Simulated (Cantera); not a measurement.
Cantera with NASA thermochemical tables; ideal gases at 1 bar, condensed phases pure. Values are per mole of reaction as written; species without (g) are pure solids or liquids, kept so even where they would boil at 1 bar. TiN, TiC: taken at fixed stoichiometry.

Ti + C → TiC

```
T (K)  ΔH° (kJ)  ΔS° (J/K)  ΔG° (kJ)  log10 K            condensed phases
-----  --------  ---------  --------  -------  --------------------------
300      -184.1      -12.2    -180.4    31.42  Ti(α), C(graphite), TiC(s)
1600     -188.9      -15.4    -164.3     5.36  Ti(β), C(graphite), TiC(s)
1625     -189.0      -15.4    -163.9     5.27  Ti(β), C(graphite), TiC(s)
1650     -189.1      -15.5    -163.6     5.18  Ti(β), C(graphite), TiC(s)
1675        ___        ___       ___      ___  Ti(β), C(graphite), TiC(s)
1700        ___        ___       ___      ___  Ti(β), C(graphite), TiC(s)
1725     -189.4      -15.6    -162.4     4.92  Ti(β), C(graphite), TiC(s)
1750     -189.5      -15.7    -162.0     4.84  Ti(β), C(graphite), TiC(s)
```

Question: Complete the blanks.

Answer: 
- 1675, ΔH° (kJ): -189.2
- 1675, ΔS° (J/K): -15.5
- 1675, ΔG° (kJ): -163.2
- 1675, log10 K: 5.09
- 1700, ΔH° (kJ): -189.3
- 1700, ΔS° (J/K): -15.6
- 1700, ΔG° (kJ): -162.8
- 1700, log10 K: 5.00
